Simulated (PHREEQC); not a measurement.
PHREEQC input (ion-association model, phreeqc.dat):

```
SOLUTION 1
  temp 79
  units mol/kgw
  pH 7 charge
  N(5) 0.0098
  Cu(2) 0.0049
  Cl 0.19
  S(6) 0.00016
  Na 0.00032
END
```

Output (species under 1e-12 mol/kgw left out):

```
Initial solution 1.

-----------------------------Solution composition------------------------------

	Elements           Molality       Moles

	Cl                1.900e-01   1.900e-01
	Cu(2)             4.900e-03   4.900e-03
	N(5)              9.800e-03   9.800e-03
	Na                3.200e-04   3.200e-04
	S(6)              1.600e-04   1.600e-04

----------------------------Description of solution----------------------------

                                       pH  =   0.829      Charge balance
                                       pe  =   4.000
    Specific Conductance (µS/cm,  79°C)  = 155677
                        Density (g/cm³)  =   0.97660
                               Volume (L)  =   1.03202
                        Activity of water  =   0.993
                 Ionic strength (mol/kgw)  =   1.988e-01
                       Mass of water (kg)  =   1.000e+00
                 Total alkalinity (eq/kg)  =  -1.900e-01
                       Temperature (°C)  =  79.00
                  Electrical balance (eq)  =   7.673e-13
 Percent error, 100*(Cat-|An|)/(Cat+|An|)  =   0.00
                               Iterations  =   9
                                  Total H  = 1.112024e+02
                                  Total O  = 5.553626e+01

----------------------------Distribution of species----------------------------

                                               Log       Log       Log    mole V
   Species          Molality    Activity  Molality  Activity     Gamma  cm³/mol

   H+              1.898e-01   1.481e-01    -0.722    -0.829    -0.108      0.00
   OH-             2.425e-12   1.653e-12   -11.615   -11.782    -0.166     -3.73
   H2O             5.551e+01   9.933e-01     1.744    -0.003     0.000     18.53
Cl            1.900e-01
   Cl-             1.869e-01   1.290e-01    -0.728    -0.889    -0.161     18.03
   CuCl+           2.717e-03   1.886e-03    -2.566    -2.724    -0.159     -6.36
   CuCl2           2.046e-04   2.142e-04    -3.689    -3.669     0.020     66.30
   CuCl3-          3.176e-07   2.205e-07    -6.498    -6.657    -0.159     (0)
   CuCl4-2         1.561e-09   4.110e-10    -8.807    -9.386    -0.580     (0)
Cu(2)         4.900e-03
   CuCl+           2.717e-03   1.886e-03    -2.566    -2.724    -0.159     -6.36
   Cu+2            1.978e-03   5.788e-04    -2.704    -3.237    -0.534    -26.89
   CuCl2           2.046e-04   2.142e-04    -3.689    -3.669     0.020     66.30
   CuCl3-          3.176e-07   2.205e-07    -6.498    -6.657    -0.159     (0)
   CuSO4           2.966e-07   3.105e-07    -6.528    -6.508     0.020     16.88
   CuCl4-2         1.561e-09   4.110e-10    -8.807    -9.386    -0.580     (0)
   CuOH+           5.592e-11   3.882e-11   -10.252   -10.411    -0.159     (0)
N(5)          9.800e-03
   NO3-            9.800e-03   6.550e-03    -2.009    -2.184    -0.175     32.63
Na            3.200e-04
   Na+             3.200e-04   2.313e-04    -3.495    -3.636    -0.141      0.57
   NaSO4-          4.097e-09   2.968e-09    -8.388    -8.528    -0.140     13.73
S(6)          1.600e-04
   HSO4-           1.523e-04   1.099e-04    -3.817    -3.959    -0.142     41.91
   SO4-2           7.412e-06   1.916e-06    -5.130    -5.718    -0.588     17.68
   CuSO4           2.966e-07   3.105e-07    -6.528    -6.508     0.020     16.88
   NaSO4-          4.097e-09   2.968e-09    -8.388    -8.528    -0.140     13.73

------------------------------Saturation indices-------------------------------

  Phase               SI** log IAP   log K(352 K,   1 atm)

  H2(g)            -9.88    -13.01   -3.13  H2
  H2O(g)           -0.35     -0.00    0.35  H2O
  Halite           -6.13     -4.53    1.61  NaCl
  O2(g)           -48.51    -51.62   -3.10  O2

**For a gas, SI = log10(fugacity). Fugacity = pressure * phi / 1 atm.
  For ideal gases, phi = 1.
```

Precipitation was switched off in this run. Species that the database lacks are ignored. Constants without temperature data keep their 25 °C values here. Rows of some solids may be left out of the saturation table. The pe isn't typed and stays at its default of 4, so the indices of metals, sulfur and redox gases mean little. Solids whose constants lack an enthalpy keep their 25 °C log K in the table.
